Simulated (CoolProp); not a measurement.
The fluid at 273.4 K and 0.00799 MPa expands adiabatically to 0.000674 MPa with isentropic efficiency 0.8. The same conditions are run with several fluids, on thermodynamics alone (safety and materials aside).

The numbers come from the reference Helmholtz-energy equation of state of each fluid (acetone: Lemmon 2006; cyclopentane: Gedanitz 2015; fluorine: de Reuck 1990; C2F6 (R116): Lemmon 2006; c-C4F8 (RC318): Platzer 1990) in CoolProp. The equations of Platzer and Polt are older, rougher fits.

Rank acetone, cyclopentane, fluorine, C2F6 (R116), c-C4F8 (RC318) by work (kJ/kg), highest first.

fluorine (85.7), acetone (68.4), cyclopentane (56.1), C2F6 (R116) (29.3), c-C4F8 (RC318) (20.9)

```tsv
fluid	final temperature (K)	final phase	final density (kg/m³)
acetone	232.3	two-phase, vapour fraction 0.963	0.0211
cyclopentane	223.3	two-phase, vapour fraction 0.982	0.0260
fluorine	164.8	gas	0.0187
C2F6 (R116)	231.1	gas	0.0484
c-C4F8 (RC318)	244.0	gas	0.0665
```
